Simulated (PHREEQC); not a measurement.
0.46 g of hydrous ferric oxide (600 m²/g; 0.2 weak and 0.005 strong sites per Fe, Dzombak-Morel constants, diffuse double layer) in 1 kg of water with 0.01 mol/kgw of an inert sodium salt and 0.018 mmol/kgw CuCl2 and 0.032 mmol/kgw CaCl2, at 25 °C; the pH is set by adding NaOH or the inert anion's acid. Oxygen is held at 0.21 atm. No CO2 enters from the air. Precipitation was switched off in this run.

Equilibrium calculation in PHREEQC: ion-association model, wateq4f.dat.

```tsv
pH	Cu sorbed (%)	Ca sorbed (%)	surface charge σ (C/m²)	surface potential ψ (mV)
3	0.1	0.0	0.326	202
3.38	0.4	0.0	0.290	198
3.75	1.7	0.0	0.248	191
4.5	24.8	0.0	0.162	170
4.88	56.1	0.0	0.125	157
5.25	82.9	0.0	0.096	143
5.62	95.2	0.0	0.071	128
6.38	99.8	0.0	0.036	94
6.75	99.9	0.2	0.024	75
7.12	100.0	0.9	0.015	56
7.5	100.0	4.1	0.009	36
8.25	100.0	37.2	-0.001	-4
8.62	99.9	66.3	-0.005	-23
9	99.9	89.1	-0.011	-43
```

The database's constant for dissolved Cu(OH)2 is higher than later reviews accept. The oxide is taken as insoluble; below pH 4 it would dissolve.
